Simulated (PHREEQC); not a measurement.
Part of a PHREEQC output (ion-association model, phreeqc.dat) (species under 1e-09 mol/kgw left out):

```
Initial solution 1.

-----------------------------Solution composition------------------------------

	Elements           Molality       Moles

	Cl                1.500e-02   1.500e-02
	Na                2.370e-02   2.370e-02
	S(6)              7.600e-03   7.600e-03

----------------------------Description of solution----------------------------

                                       pH  =   2.543      Charge balance
                                       pe  =   4.000
    Specific Conductance (µS/cm,  85°C)  = 9924
                        Density (g/cm³)  =   0.96993
                               Volume (L)  =   1.03288
                        Activity of water  =   0.999
                 Ionic strength (mol/kgw)  =   3.083e-02
                       Mass of water (kg)  =   1.000e+00
                 Total alkalinity (eq/kg)  =  -6.500e-03
                       Temperature (°C)  =  85.00
                  Electrical balance (eq)  =  -1.565e-14
 Percent error, 100*(Cat-|An|)/(Cat+|An|)  =  -0.00
                               Iterations  =   7
                                  Total H  = 1.110189e+02
                                  Total O  = 5.553662e+01

----------------------------Distribution of species----------------------------

                                               Log       Log       Log    mole V
   Species          Molality    Activity  Molality  Activity     Gamma  cm³/mol

   H+              3.333e-03   2.862e-03    -2.477    -2.543    -0.066      0.00
   H2O             5.551e+01   9.992e-01     1.744    -0.000     0.000     18.60
Cl            1.500e-02
   Cl-             1.500e-02   1.239e-02    -1.824    -1.907    -0.083     17.34
Na            2.370e-02
   Na+             2.338e-02   1.949e-02    -1.631    -1.710    -0.079      0.36
   NaSO4-          3.193e-04   2.675e-04    -3.496    -3.573    -0.077      9.83
S(6)          7.600e-03
   SO4-2           4.113e-03   1.996e-03    -2.386    -2.700    -0.314     15.49
   HSO4-           3.167e-03   2.629e-03    -2.499    -2.580    -0.081     41.41
   NaSO4-          3.193e-04   2.675e-04    -3.496    -3.573    -0.077      9.83

------------------------------Saturation indices-------------------------------

  Phase               SI** log IAP   log K(358 K,   1 atm)

  H2(g)           -13.33    -16.45   -3.12  H2
  H2O(g)           -0.25     -0.00    0.25  H2O
  Halite           -5.23     -3.62    1.61  NaCl
  O2(g)           -40.25    -43.36   -3.11  O2

**For a gas, SI = log10(fugacity). Fugacity = pressure * phi / 1 atm.
  For ideal gases, phi = 1.
```

Q: What share of the S does its main species hold, and what mean charge does dissolved S carry?

A: SO4-2 holds 54 % of the S; over all its species the charge per S is -1.54.

This is a speciation only: nothing precipitates in the calculation. Complexes and solids missing from the database can't appear. Away from 25 °C the constants follow the database's enthalpies or fits; those with neither stay at their 25 °C values. Rows of some solids may be left out of the saturation table. The pe isn't typed and stays at its default of 4, so the indices of metals, sulfur and redox gases mean little. Solids whose constants lack an enthalpy keep their 25 °C log K in the table.
